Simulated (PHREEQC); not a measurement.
Synthetic water in mmol/kgw, 25 °C, pH 2.85, pe 9: Na 2.6; K 0.000963; Ca 4.13; Mg 2.72; Cl 5.88; S(6) 7.03; N(5) 0.00455; Fe(3) 0.519.

Valence states are taken as typed.

Computed with PHREEQC (ion-association model, wateq4f.dat).

Q: Give the saturation index SI = log(IAP/K) of Gypsum (CaSO4:2H2O), Fe(OH)3(a) (Fe(OH)3), before anything precipitates. Which could form?

A: Gypsum -0.76; Fe(OH)3(a) -1.30. All of them are undersaturated. (pH 2.85.)

A positive SI says that a solid can form, not how fast.
